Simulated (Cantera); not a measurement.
An adiabatic, constant-volume homogeneous reactor starts with 5.38 % C2H4, 19.9 % O2, 74.7 % N2, at 1348 K and 6.50 bar.

Detailed kinetics in Cantera: GRI-Mech 3.0 (53 species, 325 reactions). GRI-Mech 3.0 was tuned for natural gas; its chemistry of ethylene as a main component is partial and can be far from experiment. Above 3000 K some thermodynamic fits are extrapolated.

Predict: time of steepest temperature rise; temperature at 5.00 s; equilibrium temperature; x(O2) at 5.00 s; x(H2O2) at 5.00 s; x(O) at 5.00 s; x(CO) at 5.00 s.


```json
{
 "time_of_steepest_temperature_rise": "32.9 µs",
 "temperature at 5.00 s": "3016 K",
 "equilibrium_temperature": "3016 K",
 "x(O2) at 5.00 s": "0.0391 (gas-phase equilibrium 0.0391)",
 "x(H2O2) at 5.00 s": "1.20e-6 (gas-phase equilibrium 1.20e-6)",
 "x(O) at 5.00 s": "0.00615 (gas-phase equilibrium 0.00615)",
 "x(CO) at 5.00 s": "0.0330 (gas-phase equilibrium 0.0330)"
}
```
